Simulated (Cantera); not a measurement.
A closed system holds: 1 mol CH3F, 0.42 mol CH4, 19 mol H2, equilibrated at 2325 °C and 0.770 bar.

Method: chemical equilibrium by Gibbs-energy minimisation in Cantera with the NASA 1993 tables (ideal gas, pure condensed phases). Kinetics and transport are ignored.

| species | before | after |
|---|---|---|
| H2 | 0.899 | 0.813 |
| HF | 0.0448 | 0.135 |
| H | 0.0412 | 0.0391 |
| C2H2 (acetylene) | 0.0145 | 0.0131 |
| F | 5.49e-6 | 1.73e-5 |
| CH4 | 8.02e-5 | 6.56e-5 |
| CH3 | 6.46e-5 | 5.55e-5 |
| C4H2 | 9.66e-5 | 8.73e-5 |
| C2H2 (vinylidene) | 1.55e-5 | 1.40e-5 |
| C2H | 5.81e-5 | 5.53e-5 |
| C(graphite), mol | 0.758 | 0.822 |
Gas species are given as mole fractions.

Question: Which change was made?
A) temperature from 2325 °C to 2025 °C
B) temperature from 2325 °C to 1475 °C
C) CH3F replaced by CHF3
D) pressure from 0.770 bar to 0.00180 bar

Answer: C, CH3F replaced by CHF3
